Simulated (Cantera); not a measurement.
## Reactions in the system Cl-F-N-Pb

Cantera with NASA thermochemical tables; ideal gases at 1 bar, condensed phases pure. Values are per mole of reaction as written; species without (g) are pure solids or liquids, kept so even where they would boil at 1 bar.

2 NF₃(g) + 3 PbCl₂ → N₂(g) + 3 PbF₂ + 6 Cl(g)

```csv
T (K),ΔH° (kJ),ΔS° (J/K),ΔG° (kJ),log10 K,condensed phases
300,38.6,592.3,-139.1,24.22,"PbCl₂(s), PbF₂(s)"
423,42.4,603.0,-212.7,26.26,"PbCl₂(s), PbF₂(s)"
498,44.1,606.7,-258.0,27.07,"PbCl₂(s), PbF₂(s)"
573,45.3,609.1,-303.6,27.68,"PbCl₂(s), PbF₂(s)"
648,56.7,627.9,-350.1,28.22,"PbCl₂(s), PbF₂(s)"
723,68.5,645.1,-397.9,28.75,"PbCl₂(s), PbF₂(s)"
798,9.9,569.7,-444.7,29.11,"PbCl₂(l), PbF₂(s)"
```
